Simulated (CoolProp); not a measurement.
The fluid at 329.93 K and 0.148 MPa is compressed adiabatically to 0.429 MPa with isentropic efficiency 0.75. The same conditions are run with several fluids, on thermodynamics alone (safety and materials aside).

Values from CoolProp's reference Helmholtz-energy equation of state of each fluid (R245ca: Zhou 2016; CF3OCH3 (HFE-143m): Akasaka 2012; C2F6 (R116): Lemmon 2006; chloromethane (R40): Thol 2014; isopentane: Lemmon 2006).

```
fluid                work (kJ/kg)  final temperature (K)  final density (kg/m³)
-------------------  ------------  ---------------------  ---------------------
R245ca                       28.3                      …                      …
CF3OCH3 (HFE-143m)              …                  371.8                      …
C2F6 (R116)                     …                  365.4                      …
chloromethane (R40)          83.5                  422.8                      …
isopentane                   51.8                  362.2                   11.5
```

### Question
Complete the blanks.

### Answer

- R245ca, final temperature (K): 362.5
- R245ca, final density (kg/m³): 20.9
- CF3OCH3 (HFE-143m), work (kJ/kg): 39.3
- CF3OCH3 (HFE-143m), final density (kg/m³): 14.6
- C2F6 (R116), work (kJ/kg): 28.9
- C2F6 (R116), final density (kg/m³): 19.9
- chloromethane (R40), final density (kg/m³): 6.30
